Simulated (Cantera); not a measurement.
Standard-state values (1 bar) from the NASA 1993 polynomials, evaluated with Cantera. Values are per mole of reaction as written; species without (g) are pure solids or liquids, kept so even where they would boil at 1 bar. VN, VO: taken at fixed stoichiometry.

Question: Between 300 and 1900 K, where is each reaction favourable under standard conditions?
- 2 NH3(g) + 2 V2O4 ⇌ 2 VN + 3 H2O2(g) + 2 VO
- 3 VO2(g) + 3 N(g) ⇌ 2 O3(g) + 3 VN
- 2 VO2(g) + 3 N2(g) ⇌ 4 NO(g) + 2 VN

Answer: 
- 2 NH3(g) + 2 V2O4 ⇌ 2 VN + 3 H2O2(g) + 2 VO: ΔG° is 1160 kJ at 300 K and 869 kJ at 1900 K; it stays positive (K < 1). ΔH° is 966 kJ and ΔS° 51 J/K at 1900 K.
- 3 VO2(g) + 3 N(g) ⇌ 2 O3(g) + 3 VN: ΔG° is -888 kJ at 300 K and 128 kJ at 1900 K; it changes sign between 1600 and 1700 K. ΔH° is -1015 kJ and ΔS° -601 J/K at 1900 K.
- 2 VO2(g) + 3 N2(g) ⇌ 4 NO(g) + 2 VN: ΔG° is 452 kJ at 300 K and 700 kJ at 1900 K; it stays positive (K < 1). ΔH° is 453 kJ and ΔS° -130 J/K at 1900 K.
